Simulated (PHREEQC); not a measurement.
Solution (20 °C): 0.0039 mol TMAH, 1.9e-06 mol Na2SiO3 and 0.0014 mol K2CO3 per kg of water. Closed to the air; pH follows from the charge balance.

Model: ion-association model, phreeqc.dat, run in PHREEQC.

### Question
Give the saturation index SI = log(IAP/K) of Chalcedony (SiO2), Quartz (SiO2), SiO2(a) (SiO2), before anything precipitates. Which could form?

### Answer
Chalcedony -3.98; Quartz -3.54; SiO2(a) -4.84. All of them are undersaturated. (pH 11.72.)

(CH3)4N+ isn't in the database: it is added as a free cation with an ion size of 4 Å.
